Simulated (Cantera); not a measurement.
A closed system holds: 1 mol Ti(OiPr)4, 14 mol N2, 0.44 mol H2O, equilibrated at 1273 K and 1.00 bar.

These are equilibrium values from Cantera (NASA tables, ideal gas, pure condensed phases), not measurements of a reactor. Candidate condensed phases: C, C6H6, C7H8, C8H18, H2O, Ti, TiC, TiN, TiO, TiO2, Ti2O3, Ti3O5, Ti4O7; 139 gas species. The feed counts by its element totals alone. Condensed phases not in the tables: Magnéli phases beyond Ti4O7. Equilibrium is a limit: real reactors are often held back by kinetics, nucleation or transport.

Base state: H2 0.461, N2 0.451, CO 0.0861, CH4 0.00199, H2O 0.000471, HCN 7.27e-5, CO2 5.32e-5, NH3 2.91e-5 (mole fractions); condensed: C(graphite) + Ti4O7(s).

Q: What changes in the equilibrium state with this change: Ti(OiPr)4 replaced by Ti?

A: 
| species | before | after |
|---|---|---|
| N2 | 0.451 | 0.969 |
| H2 | 0.461 | 0.0312 |
| H2O | 0.000471 | 3.41e-5 |
| CO | 0.0861 | 0 |
| CH4 | 0.00199 | 0 |
| HCN | 7.27e-5 | 0 |
| C(graphite), mol | 9.26 | 0 |
| Ti4O7(s), mol | 0.250 | 0.0628 |
| TiN(s), mol | 0 | 0.749 |
Mutual solubility and eutectic melting of coexisting phases are not modelled. TiN: taken at fixed stoichiometry.

Q: What changes in the equilibrium state with this change: temperature from 1273 K to 1898.15 K?

A: 
```tsv
species	before	after
H2	0.461	0.436
N2	0.451	0.424
CO	0.0861	0.135
H	4.84e-7	0.000517
C2H2 (acetylene)	1.71e-7	0.000164
HNC	5.15e-7	0.000194
CO2	5.32e-5	7.80e-7
C(graphite), mol	9.26	6.40
Ti4O7(s), mol	0.250	0
TiC(s), mol	0	1.00
```
TiC: taken at fixed stoichiometry.
